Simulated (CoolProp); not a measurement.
Model: reference Helmholtz-energy equation of state, Akasaka 2012, in CoolProp.

For CF3OCH3 (HFE-143m), give the phase and the cp (kJ/(kg K)), Joule-Thomson coefficient (K/MPa) at 420 K and 491 kPa; 420 K and 1550 kPa.


- 420 K and 491 kPa: gas; cp 1.15, Joule-Thomson coefficient 8.11
- 420 K and 1550 kPa: gas; cp 1.21, Joule-Thomson coefficient 8.52
